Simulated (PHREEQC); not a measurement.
Part of a PHREEQC output (ion-association model, phreeqc.dat) (species under 1e-09 mol/kgw left out):

```
Initial solution 1.

-----------------------------Solution composition------------------------------

	Elements           Molality       Moles

	B                 2.200e-03   2.200e-03
	F                 6.970e-02   6.970e-02
	S(6)              1.530e-04   1.530e-04
	Si                8.900e-03   8.900e-03

----------------------------Description of solution----------------------------

                                       pH  =   1.749      Charge balance
                                       pe  =   4.000
    Specific Conductance (µS/cm,  25°C)  = 6395
                        Density (g/cm³)  =   0.99820
                               Volume (L)  =   1.00346
                        Activity of water  =   0.999
                 Ionic strength (mol/kgw)  =   2.929e-02
                       Mass of water (kg)  =   1.000e+00
                 Total alkalinity (eq/kg)  =  -7.001e-02
                       Temperature (°C)  =  25.00
                  Electrical balance (eq)  =   3.123e-17
 Percent error, 100*(Cat-|An|)/(Cat+|An|)  =   0.00
                               Iterations  =  13
                                  Total H  = 1.110418e+02
                                  Total O  = 5.550760e+01

----------------------------Distribution of species----------------------------

                                               Log       Log       Log    mole V
   Species          Molality    Activity  Molality  Activity     Gamma  cm³/mol

   H+              2.036e-02   1.781e-02    -1.691    -1.749    -0.058      0.00
   H2O             5.551e+01   9.993e-01     1.744    -0.000     0.000     18.07
B             2.200e-03
   BF4-            1.928e-03   1.641e-03    -2.715    -2.785    -0.070     (0)
   H3BO3           1.709e-04   1.720e-04    -3.767    -3.764     0.003     39.23
   BF3OH-          8.660e-05   7.370e-05    -4.062    -4.133    -0.070     (0)
   BF2(OH)2-       1.445e-05   1.230e-05    -4.840    -4.910    -0.070     (0)
   BF(OH)3-        2.468e-08   2.100e-08    -7.608    -7.678    -0.070     (0)
F             6.970e-02
   SiF6-2          8.863e-03   4.732e-03    -2.052    -2.325    -0.273     43.10
   HF              8.136e-03   8.191e-03    -2.090    -2.087     0.003     12.50
   BF4-            1.928e-03   1.641e-03    -2.715    -2.785    -0.070     (0)
   F-              3.627e-04   3.066e-04    -3.440    -3.513    -0.073     -1.18
   BF3OH-          8.660e-05   7.370e-05    -4.062    -4.133    -0.070     (0)
   BF2(OH)2-       1.445e-05   1.230e-05    -4.840    -4.910    -0.070     (0)
   HF2-            1.132e-05   9.637e-06    -4.946    -5.016    -0.070     22.19
   BF(OH)3-        2.468e-08   2.100e-08    -7.608    -7.678    -0.070     (0)
S(6)          1.530e-04
   HSO4-           7.957e-05   6.771e-05    -4.099    -4.169    -0.070     40.41
   SO4-2           7.343e-05   3.910e-05    -4.134    -4.408    -0.274     15.04
Si            8.900e-03
   SiF6-2          8.863e-03   4.732e-03    -2.052    -2.325    -0.273     43.10
   H4SiO4          3.702e-05   3.727e-05    -4.432    -4.429     0.003     52.08

------------------------------Saturation indices-------------------------------

  Phase               SI** log IAP   log K(298 K,   1 atm)

  Chalcedony       -0.88     -4.43   -3.55  SiO2
  H2(g)           -11.55    -14.65   -3.10  H2
  H2O(g)           -1.50     -0.00    1.50  H2O
  O2(g)           -60.19    -63.08   -2.89  O2
  Quartz           -0.45     -4.43   -3.98  SiO2
  SiO2(a)          -1.72     -4.43   -2.71  SiO2

**For a gas, SI = log10(fugacity). Fugacity = pressure * phi / 1 atm.
  For ideal gases, phi = 1.
```

Task: What share of the B does its main species hold, and what mean charge does dissolved B carry?

Result: BF4- holds 88 % of the B; over all its species the charge per B is -0.92.

This is a speciation only: nothing precipitates in the calculation. Complexes and solids missing from the database can't appear. SiF6-2 is the database's only silicon fluoride. Real BF4- forms and hydrolyses slowly; the run takes it at equilibrium. Rows of some solids may be left out of the saturation table. The pe isn't typed and stays at its default of 4, so the indices of metals, sulfur and redox gases mean little. The printed conductance leaves out ions that have no diffusion coefficient in the database.
